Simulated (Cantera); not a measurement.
Source: NASA polynomial tables (part measured, part estimated), evaluated in Cantera. Values are per mole of reaction as written; species without (g) are pure solids or liquids, kept so even where they would boil at 1 bar.

### Question
Between 448 and 948 K, where is each reaction favourable under standard conditions?
- FeSO₄ → Fe + S + 2 O₂(g)
- Fe₂(SO₄)₃ → 2 Fe + 3 SO₃(g) + O₃(g)
- 3 FeSO₄ → Fe + Fe₂(SO₄)₃

### Answer
- FeSO₄ → Fe + S + 2 O₂(g): ΔG° is 772 kJ at 448 K and 595 kJ at 948 K; it stays positive (K < 1). ΔH° is 928 kJ and ΔS° 351 J/K at 948 K.
- Fe₂(SO₄)₃ → 2 Fe + 3 SO₃(g) + O₃(g): ΔG° is 1200 kJ at 448 K and 837 kJ at 948 K; it stays positive (K < 1). ΔH° is 1511 kJ and ΔS° 710 J/K at 948 K.
- 3 FeSO₄ → Fe + Fe₂(SO₄)₃: ΔG° is 217 kJ at 448 K and 237 kJ at 948 K; it stays positive (K < 1). ΔH° is 193 kJ and ΔS° -47 J/K at 948 K.
